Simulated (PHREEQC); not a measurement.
Part of a PHREEQC output (ion-association model, wateq4f.dat) (species under 1e-09 mol/kgw left out):

```
Initial solution 1.

-----------------------------Solution composition------------------------------

	Elements           Molality       Moles

	Cl                1.700e-01   1.700e-01
	Li                1.660e-04   1.660e-04
	Mg                7.900e-02   7.900e-02
	S(6)              7.908e-02   7.908e-02

----------------------------Description of solution----------------------------

                                       pH  =   1.082      Charge balance
                                       pe  =   4.000
                        Activity of water  =   0.993
                 Ionic strength (mol/kgw)  =   3.094e-01
                       Mass of water (kg)  =   1.000e+00
                 Total alkalinity (eq/kg)  =  -1.700e-01
                       Temperature (°C)  =  90.00
                  Electrical balance (eq)  =   4.878e-13
 Percent error, 100*(Cat-|An|)/(Cat+|An|)  =   0.00
                               Iterations  =  11
                                  Total H  = 1.111824e+02
                                  Total O  = 5.582255e+01

----------------------------Distribution of species----------------------------

                                               Log       Log       Log    mole V
   Species          Molality    Activity  Molality  Activity     Gamma  cm³/mol

   H+              1.091e-01   8.270e-02    -0.962    -1.082    -0.120      0.00
   H2O             5.551e+01   9.928e-01     1.744    -0.003     0.000     18.66
Cl            1.700e-01
   Cl-             1.700e-01   1.095e-01    -0.770    -0.961    -0.191     (0)
Li            1.660e-04
   Li+             1.653e-04   1.164e-04    -3.782    -3.934    -0.152     (0)
   LiSO4-          6.887e-07   4.686e-07    -6.162    -6.329    -0.167     (0)
Mg            7.900e-02
   Mg+2            6.522e-02   1.731e-02    -1.186    -1.762    -0.576     (0)
   MgSO4           1.378e-02   1.480e-02    -1.861    -1.830     0.031     (0)
S(6)          7.908e-02
   HSO4-           6.088e-02   4.061e-02    -1.216    -1.391    -0.176     (0)
   MgSO4           1.378e-02   1.480e-02    -1.861    -1.830     0.031     (0)
   SO4-2           4.428e-03   9.223e-04    -2.354    -3.035    -0.681     (0)
   LiSO4-          6.887e-07   4.686e-07    -6.162    -6.329    -0.167     (0)

------------------------------Saturation indices-------------------------------

  Phase               SI** log IAP   log K(363 K,   1 atm)

  Brucite         -12.89      0.40   13.28  Mg(OH)2
  Epsomite         -3.05     -4.82   -1.77  MgSO4:7H2O
  H2(g)           -10.16    -13.55   -3.38  H2
  H2O(g)           -0.13     -0.00    0.13  H2O
  O2(g)           -44.96    -48.07   -3.11  O2

**For a gas, SI = log10(fugacity). Fugacity = pressure * phi / 1 atm.
  For ideal gases, phi = 1.
```

Question: What share of the Mg does its main species hold, and what mean charge does dissolved Mg carry?

Answer: Mg+2 holds 83 % of the Mg; over all its species the charge per Mg is 1.65.

No solid was allowed to form. Constants without temperature data keep their 25 °C values here. Rows of some solids may be left out of the saturation table. The pe isn't typed and stays at its default of 4, so the indices of metals, sulfur and redox gases mean little. Solids whose constants lack an enthalpy keep their 25 °C log K in the table.
